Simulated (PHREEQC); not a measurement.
PHREEQC input (ion-association model, wateq4f.dat):

```
SOLUTION 1
  temp 25
  units mol/kgw
  pH 7 charge
  Se(4) 0.0025
  Na 0.072
  Cl 0.067
END
```

Output (species under 1e-08 mol/kgw left out):

```
Initial solution 1.

-----------------------------Solution composition------------------------------

	Elements           Molality       Moles

	Cl                6.700e-02   6.700e-02
	Na                7.200e-02   7.200e-02
	Se(4)             2.500e-03   2.500e-03

----------------------------Description of solution----------------------------

                                       pH  =   9.743      Charge balance
                                       pe  =   4.000
                        Activity of water  =   0.998
                 Ionic strength (mol/kgw)  =   7.443e-02
                       Mass of water (kg)  =   1.000e+00
                 Total alkalinity (eq/kg)  =  -4.634e-13
                       Temperature (°C)  =  25.00
                  Electrical balance (eq)  =  -5.792e-12
 Percent error, 100*(Cat-|An|)/(Cat+|An|)  =  -0.00
                               Iterations  =   7
                                  Total H  = 1.110126e+02
                                  Total O  = 5.551379e+01

----------------------------Distribution of species----------------------------

                                               Log       Log       Log    mole V
   Species          Molality    Activity  Molality  Activity     Gamma  cm³/mol

   OH-             7.056e-05   5.529e-05    -4.151    -4.257    -0.106     (0)
   H2O             5.551e+01   9.976e-01     1.744    -0.001     0.000     18.07
Cl            6.700e-02
   Cl-             6.700e-02   5.263e-02    -1.174    -1.279    -0.105     (0)
Na            7.200e-02
   Na+             7.200e-02   5.761e-02    -1.143    -1.240    -0.097     (0)
Se(4)         2.500e-03
   SeO3-2          2.429e-03   9.858e-04    -2.614    -3.006    -0.392     (0)
   HSeO3-          7.055e-05   5.631e-05    -4.151    -4.249    -0.098     (0)

------------------------------Saturation indices-------------------------------

  Phase               SI** log IAP   log K(298 K,   1 atm)

  H2(g)           -27.49    -30.64   -3.15  H2
  H2O(g)           -1.51     -0.00    1.51  H2O
  Halite           -4.10     -2.52    1.58  NaCl
  O2(g)           -28.22    -31.11   -2.89  O2
  SeO2            -14.11    -22.49   -8.38  SeO2

**For a gas, SI = log10(fugacity). Fugacity = pressure * phi / 1 atm.
  For ideal gases, phi = 1.
```

No solid was allowed to form. Rows of some solids may be left out of the saturation table. The pe isn't typed and stays at its default of 4, so the indices of metals, sulfur and redox gases mean little.
